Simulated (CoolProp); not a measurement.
A single-stage vapour-compression cycle with the fluid: evaporating at 301.15 K (dew point), condensing at 340.15 K (bubble point), superheat 5 K, subcooling 8 K, compressor efficiency 0.75, no pressure losses. The same conditions are run with several fluids, on thermodynamics alone (safety and materials aside).

Values from CoolProp's reference Helmholtz-energy equation of state of each fluid (carbonyl sulfide: Lemmon 2006; R141b: Lemmon 2006; R115: Lemmon 2016; R1233zd(E): Akasaka 2022; R11: Jacobsen 1992; R1234ze(Z): Akasaka 2019).

```
fluid             cooling COP  pressure ratio  discharge temperature (K)  refrigerating effect (kJ/kg)  volumetric capacity (kJ/m³)
----------------  -----------  --------------  -------------------------  ----------------------------  ---------------------------
carbonyl sulfide         4.74            2.32                      379.8                           201                         7810
R141b                    5.34            3.42                          ?                           192                          800
R115                     4.11               ?                      345.7                          59.7                            ?
R1233zd(E)               5.21            3.27                      348.5                           155                         1220
R11                      5.35            3.21                      359.0                           155                            ?
R1234ze(Z)               5.19            3.16                      351.5                           168                         1590
```

Problem. Some entries are withheld; supply them.

Solution. 
- R141b, discharge temperature (K): 355.1
- R115, pressure ratio: 2.45
- R115, volumetric capacity (kJ/m³): 4430
- R11, volumetric capacity (kJ/m³): 1020
